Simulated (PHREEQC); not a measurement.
Part of a PHREEQC output (ion-association model, phreeqc.dat) (species under 1e-09 mol/kgw left out):

```
Initial solution 1.

-----------------------------Solution composition------------------------------

	Elements           Molality       Moles

	Al                2.227e-04   2.227e-04
	Ba                1.107e-05   1.107e-05
	Ca                5.289e-03   5.289e-03
	Cl                5.923e-03   5.923e-03
	K                 5.524e-05   5.524e-05
	Mg                3.188e-03   3.188e-03
	Mn(2)             1.132e-05   1.132e-05
	Na                2.980e-03   2.980e-03
	S(6)              7.911e-03   7.911e-03

----------------------------Description of solution----------------------------

                                       pH  =   3.020
                                       pe  =  13.000
    Specific Conductance (µS/cm,  20°C)  = 1960
                        Density (g/cm³)  =   0.99946
                               Volume (L)  =   1.00188
                        Activity of water  =   1.000
                 Ionic strength (mol/kgw)  =   2.959e-02
                       Mass of water (kg)  =   1.000e+00
                 Total alkalinity (eq/kg)  =  -1.385e-03
                       Temperature (°C)  =  20.00
                  Electrical balance (eq)  =   3.406e-04
 Percent error, 100*(Cat-|An|)/(Cat+|An|)  =   0.98
                               Iterations  =   7
                                  Total H  = 1.110138e+02
                                  Total O  = 5.553786e+01

----------------------------Distribution of species----------------------------

                                               Log       Log       Log    mole V
   Species          Molality    Activity  Molality  Activity     Gamma  cm³/mol

   H+              1.091e-03   9.550e-04    -2.962    -3.020    -0.058      0.00
   H2O             5.551e+01   9.996e-01     1.744    -0.000     0.000     18.05
Al            2.227e-04
   AlSO4+          1.571e-04   1.339e-04    -3.804    -3.873    -0.069     (0)
   Al+3            5.120e-05   1.548e-05    -4.291    -4.810    -0.519    -41.24
   Al(SO4)2-       1.418e-05   1.209e-05    -4.848    -4.918    -0.069     (0)
   AlOH+2          2.141e-07   1.159e-07    -6.669    -6.936    -0.267    -27.21
   AlHSO4+2        2.069e-08   1.089e-08    -7.684    -7.963    -0.279     (0)
Ba            1.107e-05
   Ba+2            6.273e-06   3.296e-06    -5.203    -5.482    -0.279    -12.65
   BaSO4           4.795e-06   4.828e-06    -5.319    -5.316     0.003     (0)
Ca            5.289e-03
   Ca+2            4.162e-03   2.253e-03    -2.381    -2.647    -0.267    -17.82
   CaSO4           1.119e-03   1.127e-03    -2.951    -2.948     0.003      7.30
   CaHSO4+         7.755e-06   6.604e-06    -5.110    -5.180    -0.070     (0)
Cl            5.923e-03
   Cl-             5.923e-03   5.022e-03    -2.227    -2.299    -0.072     18.03
   MnCl+           1.171e-07   1.002e-07    -6.931    -6.999    -0.068     -4.35
K             5.524e-05
   K+              5.423e-05   4.592e-05    -4.266    -4.338    -0.072      8.95
   KSO4-           1.006e-06   8.629e-07    -5.997    -6.064    -0.067     34.09
Mg            3.188e-03
   Mg+2            2.400e-03   1.320e-03    -2.620    -2.880    -0.260    -21.26
   MgSO4           7.877e-04   7.931e-04    -3.104    -3.101     0.003      5.63
Mn(2)         1.132e-05
   Mn+2            8.911e-06   4.896e-06    -5.050    -5.310    -0.260    -19.23
   MnSO4           2.294e-06   2.309e-06    -5.639    -5.637     0.003     24.92
   MnCl+           1.171e-07   1.002e-07    -6.931    -6.999    -0.068     -4.35
Na            2.980e-03
   Na+             2.938e-03   2.510e-03    -2.532    -2.600    -0.068     -1.56
   NaSO4-          4.151e-05   3.560e-05    -4.382    -4.449    -0.067     15.08
S(6)          7.911e-03
   SO4-2           5.475e-03   2.922e-03    -2.262    -2.534    -0.273     14.30
   CaSO4           1.119e-03   1.127e-03    -2.951    -2.948     0.003      7.30
   MgSO4           7.877e-04   7.931e-04    -3.104    -3.101     0.003      5.63
   HSO4-           2.863e-04   2.438e-04    -3.543    -3.613    -0.070     40.03
   AlSO4+          1.571e-04   1.339e-04    -3.804    -3.873    -0.069     (0)
   NaSO4-          4.151e-05   3.560e-05    -4.382    -4.449    -0.067     15.08
   Al(SO4)2-       1.418e-05   1.209e-05    -4.848    -4.918    -0.069     (0)
   CaHSO4+         7.755e-06   6.604e-06    -5.110    -5.180    -0.070     (0)
   BaSO4           4.795e-06   4.828e-06    -5.319    -5.316     0.003     (0)
   MnSO4           2.294e-06   2.309e-06    -5.639    -5.637     0.003     24.92
   KSO4-           1.006e-06   8.629e-07    -5.997    -6.064    -0.067     34.09
   AlHSO4+2        2.069e-08   1.089e-08    -7.684    -7.963    -0.279     (0)

------------------------------Saturation indices-------------------------------

  Phase               SI** log IAP   log K(293 K,   1 atm)

  Al(OH)3(a)       -6.88      4.25   11.13  Al(OH)3
  Alunite          -4.95     -5.72   -0.77  KAl3(SO4)2(OH)6
  Barite            1.88     -8.02   -9.89  BaSO4
  Gibbsite         -4.15      4.25    8.40  Al(OH)3
  Gypsum           -0.60     -5.18   -4.58  CaSO4:2H2O
  H2(g)           -32.08    -35.17   -3.09  H2
  H2O(g)           -1.63     -0.00    1.63  H2O
  Halite           -6.47     -4.90    1.57  NaCl
  Hausmannite     -28.06     34.23   62.29  Mn3O4
  Manganite        -8.59     16.75   25.34  MnOOH
  O2(g)           -20.83    -23.69   -2.85  O2
  Pyrochroite     -14.47      0.73   15.20  Mn(OH)2
  Pyrolusite       -9.42     32.77   42.19  MnO2:H2O
  Sylvite          -7.51     -6.64    0.87  KCl

**For a gas, SI = log10(fugacity). Fugacity = pressure * phi / 1 atm.
  For ideal gases, phi = 1.
```

Q: What share of the K does its main species hold, and what mean charge does dissolved K carry?

A: K+ holds 98 % of the K; over all its species the charge per K is 0.96.

No solid was allowed to form. The solution is supersaturated, for example in Barite, so a real one may precipitate; this is no full list. Rows of some solids may be left out of the saturation table.
